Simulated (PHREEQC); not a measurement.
PHREEQC input (ion-association model, phreeqc.dat):

```
SOLUTION 1
  temp 20
  units mol/kgw
  pH 7 charge
  C(4) 0.0038
  Na 0.00444
  P 0.000188
  K 0.000376
  Cl 0.00064
END
```

Output (species under 1e-12 mol/kgw left out):

```
Initial solution 1.

-----------------------------Solution composition------------------------------

	Elements           Molality       Moles

	C(4)              3.800e-03   3.800e-03
	Cl                6.400e-04   6.400e-04
	K                 3.760e-04   3.760e-04
	Na                4.440e-03   4.440e-03
	P                 1.880e-04   1.880e-04

----------------------------Description of solution----------------------------

                                       pH  =   8.351      Charge balance
                                       pe  =   4.000
    Specific Conductance (µS/cm,  20°C)  = 410
                        Density (g/cm³)  =   0.99849
                               Volume (L)  =   1.00190
                        Activity of water  =   1.000
                 Ionic strength (mol/kgw)  =   5.025e-03
                       Mass of water (kg)  =   1.000e+00
                 Total alkalinity (eq/kg)  =   3.988e-03
                       Total CO2 (mol/kg)  =   3.800e-03
                       Temperature (°C)  =  20.00
                  Electrical balance (eq)  =   5.732e-16
 Percent error, 100*(Cat-|An|)/(Cat+|An|)  =   0.00
                               Iterations  =   7
                                  Total H  = 1.110164e+02
                                  Total O  = 5.551833e+01

----------------------------Distribution of species----------------------------

                                               Log       Log       Log    mole V
   Species          Molality    Activity  Molality  Activity     Gamma  cm³/mol

   OH-             1.657e-06   1.535e-06    -5.781    -5.814    -0.033     -4.29
   H+              4.773e-09   4.458e-09    -8.321    -8.351    -0.030      0.00
   H2O             5.551e+01   9.998e-01     1.744    -0.000     0.000     18.05
C(4)          3.800e-03
   HCO3-           3.709e-03   3.447e-03    -2.431    -2.463    -0.032     24.32
   CO3-2           4.366e-05   3.256e-05    -4.360    -4.487    -0.127     -5.59
   CO2             3.699e-05   3.703e-05    -4.432    -4.431     0.001     34.19
   NaHCO3          8.191e-06   8.201e-06    -5.087    -5.086     0.001      1.80
   NaCO3-          2.079e-06   1.928e-06    -5.682    -5.715    -0.033     -1.49
   (CO2)2          2.121e-11   2.123e-11   -10.673   -10.673     0.001     68.37
Cl            6.400e-04
   Cl-             6.400e-04   5.932e-04    -3.194    -3.227    -0.033     17.94
K             3.760e-04
   K+              3.759e-04   3.483e-04    -3.425    -3.458    -0.033      8.87
   KHPO4-          9.587e-08   8.909e-08    -7.018    -7.050    -0.032     38.53
Na            4.440e-03
   Na+             4.429e-03   4.111e-03    -2.354    -2.386    -0.032     -1.70
   NaHCO3          8.191e-06   8.201e-06    -5.087    -5.086     0.001      1.80
   NaCO3-          2.079e-06   1.928e-06    -5.682    -5.715    -0.033     -1.49
   NaHPO4-         1.131e-06   1.051e-06    -5.946    -5.978    -0.032     33.92
P             1.880e-04
   HPO4-2          1.763e-04   1.312e-04    -3.754    -3.882    -0.128      7.00
   H2PO4-          1.043e-05   9.691e-06    -4.982    -5.014    -0.032     33.36
   NaHPO4-         1.131e-06   1.051e-06    -5.946    -5.978    -0.032     33.92
   KHPO4-          9.587e-08   8.909e-08    -7.018    -7.050    -0.032     38.53
   PO4-3           2.364e-08   1.198e-08    -7.626    -7.921    -0.295    -22.50
   H3PO4           5.980e-12   5.987e-12   -11.223   -11.223     0.001     47.12

------------------------------Saturation indices-------------------------------

  Phase               SI** log IAP   log K(293 K,   1 atm)

  CO2(g)           -3.02     -4.43   -1.41  CO2
  H2(g)           -24.74    -27.83   -3.09  H2
  H2O(g)           -1.63     -0.00    1.63  H2O
  Halite           -7.18     -5.61    1.57  NaCl
  O2(g)           -35.51    -38.36   -2.85  O2
  Sylvite          -7.56     -6.68    0.87  KCl

**For a gas, SI = log10(fugacity). Fugacity = pressure * phi / 1 atm.
  For ideal gases, phi = 1.
```

No solid was allowed to form. Rows of some solids may be left out of the saturation table. The pe isn't typed and stays at its default of 4, so the indices of metals, sulfur and redox gases mean little.
